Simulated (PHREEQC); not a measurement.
Part of a PHREEQC output (ion-association model, wateq4f.dat) (species under 1e-09 mol/kgw left out):

```
Initial solution 1.

-----------------------------Solution composition------------------------------

	Elements           Molality       Moles

	As(5)             8.500e-04   8.500e-04
	Ca                2.700e-03   2.700e-03
	Cl                2.800e-03   2.800e-03
	Mn(2)             7.400e-02   7.400e-02
	Na                5.800e-02   5.800e-02
	S(6)              1.030e-01   1.030e-01

----------------------------Description of solution----------------------------

                                       pH  =  10.001      Charge balance
                                       pe  =   4.000
                        Activity of water  =   0.996
                 Ionic strength (mol/kgw)  =   2.612e-01
                       Mass of water (kg)  =   1.000e+00
                 Total alkalinity (eq/kg)  =   1.750e-03
                       Temperature (°C)  =   4.70
                  Electrical balance (eq)  =  -1.471e-11
 Percent error, 100*(Cat-|An|)/(Cat+|An|)  =  -0.00
                               Iterations  =   6
                                  Total H  = 1.110141e+02
                                  Total O  = 5.592247e+01

----------------------------Distribution of species----------------------------

                                               Log       Log       Log    mole V
   Species          Molality    Activity  Molality  Activity     Gamma  cm³/mol

   OH-             2.599e-05   1.800e-05    -4.585    -4.745    -0.160     (0)
   H2O             5.551e+01   9.965e-01     1.744    -0.002     0.000     18.02
As(5)         8.500e-04
   HAsO4-2         8.032e-04   2.462e-04    -3.095    -3.609    -0.514     (0)
   AsO4-3          4.624e-05   3.233e-06    -4.335    -5.490    -1.155     (0)
   H2AsO4-         5.244e-07   3.902e-07    -6.280    -6.409    -0.128     (0)
Ca            2.700e-03
   Ca+2            1.425e-03   4.420e-04    -2.846    -3.355    -0.508     (0)
   CaSO4           1.274e-03   1.353e-03    -2.895    -2.869     0.026     (0)
   CaOH+           9.807e-07   7.331e-07    -6.008    -6.135    -0.126     (0)
Cl            2.800e-03
   Cl-             2.656e-03   1.856e-03    -2.576    -2.731    -0.156     (0)
   MnCl+           1.436e-04   1.046e-04    -3.843    -3.981    -0.138     (0)
   MnCl2           7.976e-08   8.470e-08    -7.098    -7.072     0.026     (0)
Mn(2)         7.400e-02
   Mn+2            4.429e-02   1.383e-02    -1.354    -1.859    -0.506     (0)
   MnSO4           2.874e-02   3.052e-02    -1.542    -1.515     0.026     (0)
   MnOH+           8.264e-04   6.016e-04    -3.083    -3.221    -0.138     (0)
   MnCl+           1.436e-04   1.046e-04    -3.843    -3.981    -0.138     (0)
   Mn(OH)3-        3.005e-07   2.187e-07    -6.522    -6.660    -0.138     (0)
   MnCl2           7.976e-08   8.470e-08    -7.098    -7.072     0.026     (0)
Na            5.800e-02
   Na+             5.359e-02   3.954e-02    -1.271    -1.403    -0.132     (0)
   NaSO4-          4.409e-03   3.246e-03    -2.356    -2.489    -0.133     (0)
S(6)          1.030e-01
   SO4-2           6.858e-02   1.880e-02    -1.164    -1.726    -0.562     (0)
   MnSO4           2.874e-02   3.052e-02    -1.542    -1.515     0.026     (0)
   NaSO4-          4.409e-03   3.246e-03    -2.356    -2.489    -0.133     (0)
   CaSO4           1.274e-03   1.353e-03    -2.895    -2.869     0.026     (0)

------------------------------Saturation indices-------------------------------

  Phase               SI** log IAP   log K(277 K,   1 atm)

  As2O5(cr)       -37.03    -28.40    8.63  As2O5
  Birnessite        2.54     46.14   43.60  MnO2
  Ca3(AsO4)2:4w    -2.15    -21.05  -18.91  Ca3(AsO4)2:4H2O
  Gypsum           -0.48     -5.08   -4.60  CaSO4:2H2O
  H2(g)           -28.00    -31.06   -3.06  H2
  H2O(g)           -2.08     -0.00    2.07  H2O
  Halite           -5.67     -4.13    1.53  NaCl
  Hausmannite      16.01     82.43   66.42  Mn3O4
  Manganite         6.80     32.14   25.34  MnOOH
  Mirabilite       -2.42     -4.55   -2.13  Na2SO4:10H2O
  Mn3(AsO4)2:8H2O  12.14    -16.57  -28.71  Mn3(AsO4)2:8H2O
  MnCl2:4H2O       -9.11     -7.33    1.78  MnCl2:4H2O
  MnSO4            -7.08     -3.58    3.50  MnSO4
  Nsutite           3.58     46.14   42.56  MnO2
  O2(g)           -34.58    -37.30   -2.71  O2
  Portlandite      -7.82     16.64   24.46  Ca(OH)2
  Pyrochroite       2.94     18.14   15.20  Mn(OH)2
  Pyrolusite        1.28     46.14   44.87  MnO2
  Thenardite       -4.38     -4.53   -0.15  Na2SO4

**For a gas, SI = log10(fugacity). Fugacity = pressure * phi / 1 atm.
  For ideal gases, phi = 1.
```

Q: What share of the Ca does its main species hold, and what mean charge does dissolved Ca carry?

A: Ca+2 holds 53 % of the Ca; over all its species the charge per Ca is 1.06.

Precipitation was switched off in this run. Away from 25 °C the constants follow the database's enthalpies or fits; those with neither stay at their 25 °C values. The database has no arsenate complexes of Ca, Mn. Rows of some solids may be left out of the saturation table. The pe isn't typed and stays at its default of 4, so the indices of metals, sulfur and redox gases mean little. Solids whose constants lack an enthalpy keep their 25 °C log K in the table.
